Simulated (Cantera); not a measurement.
## Reactions in the system H-O-Sr

Standard-state values (1 bar) from the NASA 1993 polynomials, evaluated with Cantera. Values are per mole of reaction as written; species without (g) are pure solids or liquids, kept so even where they would boil at 1 bar.

2 Sr + H2O2(g) ⇌ H2(g) + 2 SrO

```json
[
 {"T (K)": "1698", "ΔH° (kJ)": "-1044.7", "ΔS° (J/K)": "-89.3", "ΔG° (kJ)": "-893.0", "log10 K": "27.47"},
 {"T (K)": "1773", "ΔH° (kJ)": "-1044.0", "ΔS° (J/K)": "-88.9", "ΔG° (kJ)": "-886.3", "log10 K": "26.11"},
 {"T (K)": "1848", "ΔH° (kJ)": "-1043.1", "ΔS° (J/K)": "-88.4", "ΔG° (kJ)": "-879.7", "log10 K": "24.86"},
 {"T (K)": "1923", "ΔH° (kJ)": "-1042.2", "ΔS° (J/K)": "-88.0", "ΔG° (kJ)": "-873.1", "log10 K": "23.71"},
 {"T (K)": "1998", "ΔH° (kJ)": "-1041.3", "ΔS° (J/K)": "-87.5", "ΔG° (kJ)": "-866.5", "log10 K": "22.65"},
 {"T (K)": "2073", "ΔH° (kJ)": "-1040.3", "ΔS° (J/K)": "-87.0", "ΔG° (kJ)": "-859.9", "log10 K": "21.67"},
 {"T (K)": "2148", "ΔH° (kJ)": "-1039.3", "ΔS° (J/K)": "-86.5", "ΔG° (kJ)": "-853.4", "log10 K": "20.75"}
]
```
